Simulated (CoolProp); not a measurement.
A single-stage vapour-compression cycle with the fluid: evaporating at 277.15 K (dew point), condensing at 343.15 K (bubble point), superheat 5 K, subcooling 8 K, compressor efficiency 0.7, no pressure losses. The same conditions are run with several fluids, on thermodynamics alone (safety and materials aside).

Computed with CoolProp (reference Helmholtz-energy equation of state of each fluid (CF3OCH3 (HFE-143m): Akasaka 2012; R227EA: Lemmon 2016; R236EA: Rui 2013; n-perfluorobutane: Gao 2022; acetone: Lemmon 2006; R152A: Outcalt 1996)).

### Question
Rank CF3OCH3 (HFE-143m), R227EA, R236EA, n-perfluorobutane, acetone, R152A by cooling COP, highest first.

### Answer
acetone (2.53), R152A (2.22), R236EA (2.12), CF3OCH3 (HFE-143m) (2.04), R227EA (1.75), n-perfluorobutane (1.42)

| fluid | pressure ratio | discharge temperature (K) | refrigerating effect (kJ/kg) | volumetric capacity (kJ/m³) |
|---|---|---|---|---|
| CF3OCH3 (HFE-143m) | 6.06 | 360.7 | 112 | 1560 |
| R227EA | 6.57 | 343.2 | 56.3 | 1000 |
| R236EA | 8.45 | 346.1 | 96.5 | 603 |
| n-perfluorobutane | 7.15 | 343.1 | 32.3 | 445 |
| acetone | 13.9 | 406.4 | 436 | 125 |
| R152A | 6.20 | 383.0 | 201 | 1880 |

The compression ends wet for: R227EA; n-perfluorobutane.
